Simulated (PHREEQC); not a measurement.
PHREEQC input (ion-association model with the Debye-Hückel limiting law, phreeqc.dat):

```
SOLUTION 1
  temp 20
  units mol/kgw
  pH 7 charge
  P 0.37
  K 0.37
  B 0.368
  Na 0.184
END
```

Output:

```
Initial solution 1.

-----------------------------Solution composition------------------------------

	Elements           Molality       Moles

	B                 3.680e-01   3.680e-01
	K                 3.700e-01   3.700e-01
	Na                1.840e-01   1.840e-01
	P                 3.700e-01   3.700e-01

----------------------------Description of solution----------------------------

                                       pH  =   5.907      Charge balance
                                       pe  =   4.000
    Specific Conductance (µS/cm,  20°C)  = 32638
                        Density (g/cm³)  =   1.04792
                               Volume (L)  =   1.02790
                        Activity of water  =   0.978
                 Ionic strength (mol/kgw)  =   7.304e-01
                       Mass of water (kg)  =   1.000e+00
                 Total alkalinity (eq/kg)  =   1.840e-01
                       Temperature (°C)  =  20.00
                  Electrical balance (eq)  =  -4.045e-10
 Percent error, 100*(Cat-|An|)/(Cat+|An|)  =  -0.00
                               Iterations  =  10
                                  Total H  = 1.126724e+02
                                  Total O  = 5.809022e+01

----------------------------Distribution of species----------------------------

                                               Log       Log       Log    mole V
   Species          Molality    Activity  Molality  Activity     Gamma  cm³/mol

   H+              3.348e-06   1.238e-06    -5.475    -5.907    -0.432      0.00
   OH-             1.464e-08   5.410e-09    -7.835    -8.267    -0.432     -2.79
   H2O             5.551e+01   9.781e-01     1.744    -0.010     0.000     18.05
B             3.680e-01
   H3BO3           3.676e-01   3.676e-01    -0.435    -0.435     0.000     38.83
   H2BO3-          4.214e-04   1.558e-04    -3.375    -3.808    -0.432     (0)
H(0)          2.281e-23
   H2              1.141e-23   1.141e-23   -22.943   -22.943     0.000     28.61
K             3.700e-01
   K+              3.676e-01   1.359e-01    -0.435    -0.867    -0.432      9.53
   KHPO4-          2.408e-03   8.900e-04    -2.618    -3.051    -0.432     40.00
Na            1.840e-01
   Na+             1.828e-01   6.757e-02    -0.738    -1.170    -0.432     -0.71
   NaHPO4-         1.197e-03   4.426e-04    -2.922    -3.354    -0.432     81.89
   NaOH            3.656e-20   3.656e-20   -19.437   -19.437     0.000     (0)
O(0)          0.000e+00
   O2              0.000e+00   0.000e+00   -48.155   -48.155     0.000     29.98
P             3.700e-01
   H2PO4-          1.864e-01   6.890e-02    -0.730    -1.162    -0.432     34.83
   HPO4-2          1.800e-01   3.359e-03    -0.745    -2.474    -1.729      9.82
   KHPO4-          2.408e-03   8.900e-04    -2.618    -3.051    -0.432     40.00
   NaHPO4-         1.197e-03   4.426e-04    -2.922    -3.354    -0.432     81.89
   H3PO4           1.182e-05   1.182e-05    -4.928    -4.928     0.000     47.12
   PO4-3           8.584e-06   1.105e-09    -5.066    -8.956    -3.890    -16.81

------------------------------Saturation indices-------------------------------

  Phase               SI** log IAP   log K(293 K,   1 atm)

  H2(g)           -19.85    -22.94   -3.09  H2
  H2O(g)           -1.64     -0.01    1.63  H2O
  O2(g)           -45.30    -48.15   -2.85  O2

**For a gas, SI = log10(fugacity). Fugacity = pressure * phi / 1 atm.
  For ideal gases, phi = 1.
```

This is a speciation only: nothing precipitates in the calculation. Caution: at this ionic strength the ion-association model is outside its range; a Pitzer model would be the better tool where its parameters exist. Complexes and solids missing from the database can't appear. Rows of some solids may be left out of the saturation table. The pe isn't typed and stays at its default of 4, so the indices of metals, sulfur and redox gases mean little.
